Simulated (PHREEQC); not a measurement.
Solution A (1.7 mmol/kgw (NH4)2SO4, 0.035 mmol/kgw CsI and 2 mmol/kgw NaCl) is mixed with solution B (47 mmol/kgw H2SO4, 0.18 mmol/kgw Li2SO4 and 0.3 mmol/kgw MnSO4) at 70 °C; shares are by mass of water, 1 kg in all. The system is closed to oxygen. CO2 from the air is kept out. Solids allowed: Pyrochroite, Halite, Mirabilite. Others were left out.

All values are PHREEQC results (ion-association model, wateq4f.dat), not measurements.

| share of solution B | pH | HSO4- (mol/kgw) | MnSO4 (mol/kgw) | SO4-2 (mol/kgw) |
|---|---|---|---|---|
| 0 | 5.37 | 1.60e-6 | 0 | 0.00164 |
| 0.1 | 2.26 | 0.00328 | 8.55e-6 | 0.00291 |
| 0.2 | 1.99 | 0.00716 | 1.79e-5 | 0.00359 |
| 0.3 | 1.83 | 0.0112 | 2.71e-5 | 0.00409 |
| 0.4 | 1.72 | 0.0154 | 3.61e-5 | 0.00449 |
| 0.5 | 1.63 | 0.0197 | 4.48e-5 | 0.00483 |
| 0.6 | 1.56 | 0.0239 | 5.33e-5 | 0.00513 |
| 0.7 | 1.50 | 0.0282 | 6.15e-5 | 0.00540 |
| 0.8 | 1.44 | 0.0326 | 6.96e-5 | 0.00564 |
| 0.9 | 1.40 | 0.0369 | 7.74e-5 | 0.00587 |
| 1 | 1.36 | 0.0413 | 8.51e-5 | 0.00609 |

Species that the database lacks are ignored. Away from 25 °C the constants follow the database's enthalpies or fits; those with neither stay at their 25 °C values.
